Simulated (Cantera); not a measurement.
Cantera with NASA thermochemical tables; ideal gases at 1 bar, condensed phases pure. Values are per mole of reaction as written; species without (g) are pure solids or liquids, kept so even where they would boil at 1 bar.

H2O2(g) + 2 Ba → H2(g) + 2 BaO

| T (K) | ΔH° (kJ) | ΔS° (J/K) | ΔG° (kJ) | log10 K |
|---|---|---|---|---|
| 750 | ? | ? | ? | ? |
| 775 | ? | ? | ? | ? |
| 800 | -951.1 | -65.7 | -898.5 | 58.67 |
| 825 | ? | ? | ? | ? |
| 850 | -950.7 | -65.3 | -895.3 | 55.02 |

Question: Complete the blanks.

Answer: 
- 750, ΔH° (kJ): -951.6
- 750, ΔS° (J/K): -66.4
- 750, ΔG° (kJ): -901.8
- 750, log10 K: 62.81
- 775, ΔH° (kJ): -951.4
- 775, ΔS° (J/K): -66.0
- 775, ΔG° (kJ): -900.2
- 775, log10 K: 60.67
- 825, ΔH° (kJ): -950.9
- 825, ΔS° (J/K): -65.5
- 825, ΔG° (kJ): -896.9
- 825, log10 K: 56.79
